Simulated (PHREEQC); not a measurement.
PHREEQC input (Pitzer model, pitzer.dat):

```
SOLUTION 1
  temp 75
  units mol/kgw
  pH 7 charge
  Cl 1.5
  Na 1.5
END
```

Output (species under 1e-10 mol/kgw left out):

```
Initial solution 1.

-----------------------------Solution composition------------------------------

	Elements           Molality       Moles

	Cl                1.500e+00   1.500e+00
	Na                1.500e+00   1.500e+00

----------------------------Description of solution----------------------------

                                       pH  =   6.213      Charge balance
                                       pe  =   4.000
    Specific Conductance (µS/cm,  75°C)  = 243851
                        Density (g/cm³)  =   1.02984
                               Volume (L)  =   1.05615
                        Activity of water  =   0.949
                 Ionic strength (mol/kgw)  =   1.500e+00
                       Mass of water (kg)  =   1.000e+00
                 Total alkalinity (eq/kg)  =   1.013e-16
                       Temperature (°C)  =  75.00
                  Electrical balance (eq)  =   4.160e-14
 Percent error, 100*(Cat-|An|)/(Cat+|An|)  =   0.00
                               Iterations  =   8
                         Gamma iterations  =   4
                      Osmotic coefficient  =   0.96558
                         Density of water  =   0.97484
                                  Total H  = 1.110124e+02
                                  Total O  = 5.550622e+01

----------------------------Distribution of species----------------------------

                                                    MacInnes  MacInnes
                                MacInnes       Log       Log       Log    mole V
   Species          Molality    Activity  Molality  Activity     Gamma  cm³/mol

   OH-             6.272e-07   3.180e-07    -6.203    -6.498    -0.295     -0.97
   H+              6.272e-07   6.127e-07    -6.203    -6.213    -0.010      0.00
   H2O             5.551e+01   9.492e-01     1.744    -0.023     0.000     18.48
Cl            1.500e+00
   Cl-             1.500e+00   8.694e-01     0.176    -0.061    -0.237     19.15
Na            1.500e+00
   Na+             1.500e+00   1.085e+00     0.176     0.036    -0.141      1.07

------------------------------Saturation indices-------------------------------

  Phase               SI** log IAP   log K(348 K,   1 atm)

  H2O(g)           -0.45     -0.02    0.42  H2O
  Halite           -1.64     -0.03    1.61  NaCl

**For a gas, SI = log10(fugacity). Fugacity = pressure * phi / 1 atm.
  For ideal gases, phi = 1.
```

Precipitation was switched off in this run. Constants without temperature data keep their 25 °C values here. Rows of some solids may be left out of the saturation table. The pe isn't typed and stays at its default of 4, so the indices of metals, sulfur and redox gases mean little. Solids whose constants lack an enthalpy keep their 25 °C log K in the table.
